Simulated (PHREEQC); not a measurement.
Part of a PHREEQC output (ion-association model, wateq4f.dat) (species under 1e-09 mol/kgw left out):

```
Initial solution 1.

-----------------------------Solution composition------------------------------

	Elements           Molality       Moles

	As(3)             1.900e-02   1.900e-02
	Ca                4.600e-02   4.600e-02
	Cl                9.200e-02   9.200e-02
	Na                1.200e-02   1.200e-02

----------------------------Description of solution----------------------------

                                       pH  =   9.247      Charge balance
                                       pe  =   4.000
                        Activity of water  =   0.997
                 Ionic strength (mol/kgw)  =   1.500e-01
                       Mass of water (kg)  =   1.000e+00
                 Total alkalinity (eq/kg)  =   1.200e-02
                       Temperature (°C)  =  25.00
                  Electrical balance (eq)  =  -7.865e-16
 Percent error, 100*(Cat-|An|)/(Cat+|An|)  =  -0.00
                               Iterations  =   7
                                  Total H  = 1.110575e+02
                                  Total O  = 5.556325e+01

----------------------------Distribution of species----------------------------

                                               Log       Log       Log    mole V
   Species          Molality    Activity  Molality  Activity     Gamma  cm³/mol

   OH-             2.413e-05   1.762e-05    -4.617    -4.754    -0.137     (0)
   H2O             5.551e+01   9.971e-01     1.744    -0.001     0.000     18.07
As(3)         1.900e-02
   H2AsO3-         1.197e-02   9.092e-03    -1.922    -2.041    -0.119     (0)
   H3AsO3          7.030e-03   7.277e-03    -2.153    -2.138     0.015     (0)
   HAsO3-2         9.617e-08   3.201e-08    -7.017    -7.495    -0.478     (0)
Ca            4.600e-02
   Ca+2            4.599e-02   1.602e-02    -1.337    -1.795    -0.458     (0)
   CaOH+           6.053e-06   4.677e-06    -5.218    -5.330    -0.112     (0)
Cl            9.200e-02
   Cl-             9.200e-02   6.751e-02    -1.036    -1.171    -0.134     (0)
Na            1.200e-02
   Na+             1.200e-02   9.110e-03    -1.921    -2.040    -0.120     (0)

------------------------------Saturation indices-------------------------------

  Phase               SI** log IAP   log K(298 K,   1 atm)

  Arsenolite       -2.89     -4.27   -1.38  As2O3
  As_native       -29.34    -41.87  -12.53  As
  Claudetite       -2.93     -4.27   -1.34  As2O3
  H2(g)           -26.49    -29.64   -3.15  H2
  H2O(g)           -1.51     -0.00    1.51  H2O
  Halite           -4.79     -3.21    1.58  NaCl
  O2(g)           -30.20    -33.10   -2.89  O2
  Portlandite      -6.10     16.70   22.80  Ca(OH)2

**For a gas, SI = log10(fugacity). Fugacity = pressure * phi / 1 atm.
  For ideal gases, phi = 1.
```

### Question
What share of the As does its main species hold, and what mean charge does dissolved As carry?

### Answer
H2AsO3- holds 63 % of the As; over all its species the charge per As is -0.63.

No solid was allowed to form. Rows of some solids may be left out of the saturation table. The pe isn't typed and stays at its default of 4, so the indices of metals, sulfur and redox gases mean little.
